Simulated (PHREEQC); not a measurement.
0.58 mol of Quartz (SiO2) reacts with 1 kg of water at 25 °C by the database's rate law, with 30 m² per mol, salt factor 1. Oxygen alone is held at its pressure in air (log pO2 = -0.68). The system is closed to CO2. Nothing may precipitate in this run.

Model: ion-association model, phreeqc.dat, run in PHREEQC.

### Question
Predict dissolved Si (mol/kgw) at time (s) = 634000, 4000000, 6340000, 1.59e7, 4.00e7.

### Answer
| time (s) | dissolved Si (mol/kgw) |
|---|---|
| 634000 | 2.24e-7 |
| 4000000 | 1.40e-6 |
| 6340000 | 2.22e-6 |
| 1.59e7 | 5.47e-6 |
| 4.00e7 | 1.32e-5 |
